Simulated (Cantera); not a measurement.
A perfectly stirred reactor is fed with 68.5 % CH₄, 24.0 % CO₂, 7.53 % N₂, at 2700 Torr; it is held at 1450 K, and followed from long to short residence time.

Cantera simulation using GRI-Mech 3.0 (53 species, 325 reactions); the numbers are that mechanism's predictions, not measurements. GRI-Mech 3.0 stops at C3 and has no aromatics, soot or wall deposition, so with more carbon than oxygen in the feed, carbon stays in small species such as C2H2 where larger ones or solid carbon would form.

Q: Predict: x(CH₄) at τ = 14.0 s; x(CO₂) at τ = 14.0 s; x(CH₃) at τ = 14.0 s; x(C₂H₄) at τ = 14.0 s; x(CH₂CO) at τ = 14.0 s; x(CH₄) at τ = 0.220 s; x(CO₂) at τ = 0.220 s; x(CH₃) at τ = 0.220 s; x(C₂H₄) at τ = 0.220 s; x(CH₂CO) at τ = 0.220 s.

A: 
```json
{
 "x(CH₄) at τ = 14.0 s": "0.235",
 "x(CO₂) at τ = 14.0 s": "0.0318",
 "x(CH₃) at τ = 14.0 s": "4.26e-5",
 "x(C₂H₄) at τ = 14.0 s": "0.0347",
 "x(CH₂CO) at τ = 14.0 s": "8.65e-6",
 "x(CH₄) at τ = 0.220 s": "0.511",
 "x(CO₂) at τ = 0.220 s": "0.196",
 "x(CH₃) at τ = 0.220 s": "6.59e-5",
 "x(C₂H₄) at τ = 0.220 s": "0.0139",
 "x(CH₂CO) at τ = 0.220 s": "1.78e-6"
}
```
